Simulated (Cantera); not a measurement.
## Dilute partial oxidation

An isothermal, constant-pressure homogeneous reactor starts with C2H4 : O2 : N2 = 0.0027 : 0.0055 : 1 (molar parts), equivalence ratio 1.5, at 1173 K and 1.00 bar.

Computed with Cantera and GRI-Mech 3.0 (53 species, 325 reactions). GRI-Mech 3.0 was tuned for natural gas; its chemistry of ethylene as a main component is partial and can be far from experiment.

| t (s) | x C2H4 | x O2 | x HCN | x N2O | x H | x CO2 |
|---|---|---|---|---|---|---|
| 0.000100 | 0.00268 | 0.00546 | <1e-12 | <1e-12 | <1e-12 | <1e-12 |
| 0.000221 | 0.00268 | 0.00546 | <1e-12 | <1e-12 | 3.00e-12 | <1e-12 |
| 0.000488 | 0.00268 | 0.00546 | <1e-12 | <1e-12 | 3.68e-11 | <1e-12 |
| 0.00108 | 0.00268 | 0.00546 | <1e-12 | <1e-12 | 7.10e-9 | <1e-12 |
| 0.00239 | 0.00206 | 0.00486 | 6.89e-9 | 5.16e-10 | 2.77e-5 | 2.57e-5 |
| 0.00527 | 0.000990 | 0.00339 | 2.66e-8 | 1.97e-9 | 1.16e-5 | 0.000154 |
| 0.0117 | 0.000468 | 0.00239 | 3.99e-8 | 3.54e-9 | 9.43e-6 | 0.000300 |
| 0.0257 | 0.000144 | 0.00149 | 5.90e-8 | 6.03e-9 | 8.60e-6 | 0.000499 |
| 0.0569 | 1.81e-5 | 0.000720 | 8.71e-8 | 1.06e-8 | 9.95e-6 | 0.000773 |
| 0.126 | 5.53e-7 | 0.000105 | 1.33e-7 | 1.23e-8 | 8.35e-6 | 0.00123 |
| 0.278 | 8.00e-7 | 4.17e-5 | 1.34e-7 | 8.63e-9 | 1.70e-6 | 0.00135 |
| 0.614 | 6.60e-7 | 2.05e-5 | 1.33e-7 | 5.95e-9 | 7.50e-7 | 0.00142 |
| 1.36 | 4.45e-7 | 9.88e-6 | 1.33e-7 | 3.71e-9 | 3.55e-7 | 0.00149 |
| 3.00 | 2.73e-7 | 4.59e-6 | 1.33e-7 | 1.95e-9 | 1.69e-7 | 0.00155 |
x: mole fraction; the columns are a selection and need not sum to one.

Equilibrium at this temperature and pressure: C2H4 <1e-12, O2 <1e-12, HCN 3.26e-10, N2O <1e-12, H 5.83e-9, CO2 0.00261 (gas phase only).
